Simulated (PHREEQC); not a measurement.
Part of a PHREEQC output (ion-association model, phreeqc.dat) (species under 1e-09 mol/kgw left out):

```
Initial solution 1.

-----------------------------Solution composition------------------------------

	Elements           Molality       Moles

	Ca                1.077e-03   1.077e-03
	Cl                4.132e-03   4.132e-03  Charge balance
	K                 9.168e-04   9.168e-04
	Mg                6.055e-03   6.055e-03
	Mn(2)             2.916e-05   2.916e-05
	Na                1.524e-03   1.524e-03
	S(6)              1.095e-02   1.095e-02

----------------------------Description of solution----------------------------

                                       pH  =   2.220
                                       pe  =  11.000
    Specific Conductance (µS/cm,  25°C)  = 3926
                        Density (g/cm³)  =   0.99833
                               Volume (L)  =   1.00315
                        Activity of water  =   0.999
                 Ionic strength (mol/kgw)  =   3.098e-02
                       Mass of water (kg)  =   1.000e+00
                 Total alkalinity (eq/kg)  =  -9.260e-03
                       Temperature (°C)  =  25.00
                  Electrical balance (eq)  =  -6.800e-14
 Percent error, 100*(Cat-|An|)/(Cat+|An|)  =  -0.00
                               Iterations  =   7
                                  Total H  = 1.110217e+02
                                  Total O  = 5.555000e+01

----------------------------Distribution of species----------------------------

                                               Log       Log       Log    mole V
   Species          Molality    Activity  Molality  Activity     Gamma  cm³/mol

   H+              6.903e-03   6.026e-03    -2.161    -2.220    -0.059      0.00
   H2O             5.551e+01   9.995e-01     1.744    -0.000     0.000     18.07
Ca            1.077e-03
   Ca+2            8.071e-04   4.300e-04    -3.093    -3.367    -0.273    -17.73
   CaSO4           2.576e-04   2.595e-04    -3.589    -3.586     0.003      7.50
   CaHSO4+         1.212e-05   1.028e-05    -4.917    -4.988    -0.072     (0)
Cl            4.132e-03
   Cl-             4.132e-03   3.487e-03    -2.384    -2.458    -0.074     18.21
   MnCl+           1.974e-07   1.682e-07    -6.705    -6.774    -0.070     -2.99
K             9.168e-04
   K+              8.957e-04   7.550e-04    -3.048    -3.122    -0.074      9.13
   KSO4-           2.108e-05   1.800e-05    -4.676    -4.745    -0.068     34.24
Mg            6.055e-03
   Mg+2            4.240e-03   2.297e-03    -2.373    -2.639    -0.266    -21.42
   MgSO4           1.814e-03   1.827e-03    -2.741    -2.738     0.003      5.84
Mn(2)         2.916e-05
   Mn+2            2.187e-05   1.184e-05    -4.660    -4.927    -0.267    -19.09
   MnSO4           7.093e-06   7.144e-06    -5.149    -5.146     0.003     22.54
   MnCl+           1.974e-07   1.682e-07    -6.705    -6.774    -0.070     -2.99
Na            1.524e-03
   Na+             1.499e-03   1.276e-03    -2.824    -2.894    -0.070     -1.27
   NaSO4-          2.540e-05   2.170e-05    -4.595    -4.664    -0.068     15.01
S(6)          1.095e-02
   SO4-2           6.463e-03   3.393e-03    -2.190    -2.469    -0.280     15.06
   HSO4-           2.344e-03   1.988e-03    -2.630    -2.702    -0.072     40.41
   MgSO4           1.814e-03   1.827e-03    -2.741    -2.738     0.003      5.84
   CaSO4           2.576e-04   2.595e-04    -3.589    -3.586     0.003      7.50
   NaSO4-          2.540e-05   2.170e-05    -4.595    -4.664    -0.068     15.01
   KSO4-           2.108e-05   1.800e-05    -4.676    -4.745    -0.068     34.24
   CaHSO4+         1.212e-05   1.028e-05    -4.917    -4.988    -0.072     (0)
   MnSO4           7.093e-06   7.144e-06    -5.149    -5.146     0.003     22.54

------------------------------Saturation indices-------------------------------

  Phase               SI** log IAP   log K(298 K,   1 atm)

  Gypsum           -1.26     -5.84   -4.58  CaSO4:2H2O
  H2(g)           -26.49    -29.59   -3.10  H2
  H2O(g)           -1.50     -0.00    1.50  H2O
  Halite           -6.92     -5.35    1.57  NaCl
  Hausmannite     -36.05     24.98   61.03  Mn3O4
  Manganite       -12.61     12.73   25.34  MnOOH
  O2(g)           -30.31    -33.20   -2.89  O2
  Pyrochroite     -15.69     -0.49   15.20  Mn(OH)2
  Pyrolusite      -15.43     25.95   41.38  MnO2:H2O
  Sylvite          -6.48     -5.58    0.90  KCl

**For a gas, SI = log10(fugacity). Fugacity = pressure * phi / 1 atm.
  For ideal gases, phi = 1.
```

Q: What share of the Na does its main species hold, and what mean charge does dissolved Na carry?

A: Na+ holds 98 % of the Na; over all its species the charge per Na is 0.97.

No solid was allowed to form. Rows of some solids may be left out of the saturation table.
